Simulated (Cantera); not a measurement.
Mixture: C2H4 : O2 : N2 = 1 : 4.11 : 15.5 (molar parts), equivalence ratio 0.73, at 7500 Torr, adiabatic and at constant pressure. Ignition delay is the time to a rise of 400 K.

Model: GRI-Mech 3.0 (53 species, 325 reactions), integrated in Cantera. GRI-Mech 3.0 was tuned for natural gas; its chemistry of ethylene as a main component is partial and can be far from experiment.

Task: What does this change do: C2H4 1 to 0.64 parts?

Result: 
```tsv
quantity	before	after
delay at 1225 K	0.521 ms	0.542 ms
delay at 1425 K	12.2 µs	14.2 µs
delay at 1625 K	3.07 µs	3.80 µs
delay at 1825 K	1.49 µs	1.86 µs
delay at 2025 K	0.884 µs	1.12 µs
apparent activation energy between 1825 and 2025 K	80 kJ/mol	78 kJ/mol
```
